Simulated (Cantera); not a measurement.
## Equilibrium for fluorocarbon and chlorocarbon gases: CCl4 + CH4

Feed: 1 mol CCl4, a varied amount of CH4, at 1500 K and 10.0 mbar.

Method: chemical equilibrium by Gibbs-energy minimisation in Cantera with the NASA 1993 tables (ideal gas, pure condensed phases). Candidate condensed phases: C, C6H6, C7H8, C8H18; 91 gas species. Equilibrium is a limit: real reactors are often held back by kinetics, nucleation or transport.

| n(CH4) (mol) | log p HCl | log p Cl2 | log p Cl | log p C2Cl2 | log p H2 | log p CCl4 | log p CCl3 | n C(graphite) |
|---|---|---|---|---|---|---|---|---|
| 0.021 | -3.49 | -2.27 | -2.37 | -7.30 | -11.94 | -8.23 | -8.27 | 1.02 |
| 0.033 | -3.30 | -2.28 | -2.37 | -7.31 | -11.55 | -8.25 | -8.28 | 1.03 |
| 0.052 | -3.11 | -2.30 | -2.38 | -7.33 | -11.15 | -8.28 | -8.31 | 1.05 |
| 0.082 | -2.92 | -2.32 | -2.39 | -7.36 | -10.74 | -8.34 | -8.35 | 1.08 |
| 0.13 | -2.73 | -2.37 | -2.42 | -7.40 | -10.32 | -8.42 | -8.42 | 1.13 |
| 0.21 | -2.54 | -2.44 | -2.45 | -7.48 | -9.88 | -8.57 | -8.53 | 1.21 |
| 0.33 | -2.38 | -2.56 | -2.51 | -7.60 | -9.42 | -8.82 | -8.71 | 1.33 |
| 0.51 | -2.23 | -2.78 | -2.62 | -7.81 | -8.90 | -9.25 | -9.03 | 1.51 |
| 0.81 | -2.07 | -3.40 | -2.93 | -8.43 | -7.98 | -10.48 | -9.96 | 1.81 |
log p: log10 of the partial pressure in bar; n: condensed amount in mol.

From 0.021 mol CH4 to 0.81 mol CH4 the condensed part is C(graphite). The main C-bearing gas is C2Cl2 throughout.
